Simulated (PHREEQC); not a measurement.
Make-up at 20 °C: 0.14 mol HF, 8.4e-05 mol (CH3)4NF, 0.011 mol (NH4)2SiF6 and 0.0032 mol H3PO4 per kg of water. It is in equilibrium with CO2 at log p = -2 (atm). Otherwise closed; pH follows from the charge balance.

Computed with PHREEQC (ion-association model, wateq4f.dat).

```tsv
quantity	before	after
pH	2.01	2.03
ionic strength (mol/kgw)	0.0445	0.0440
HF (mol/kgw)	0.0837	0.0949
H2F2 (mol/kgw)	0.0220	0.0164
F- (mol/kgw)	0.00764	0.00693
HF2- (mol/kgw)	0.00238	0.00272
SI of Quartz (SiO2)	-7.36	-6.65
```

Problem. Which change was made?
(A) diluted 5-fold with water
(B) temperature from 20 to 35 °C
(C) 0.0014 mol/kgw CO2 added
(D) (NH4)2SiF6 from 0.011 to 0.0055 mol/kgw
(E) HF left out

Solution. B, temperature from 20 to 35 °C

No solid was allowed to form. (CH3)4N+ isn't in the database: it is added as a free cation with an ion size of 4 Å. wateq4f.dat counts part of the HF as a dimer, H2F2, which phreeqc.dat doesn't know; its constant is uncertain. H3PO4, which wateq4f.dat lacks, is added to it with the constant of phreeqc.dat. SiF6-2 is the database's only silicon fluoride.
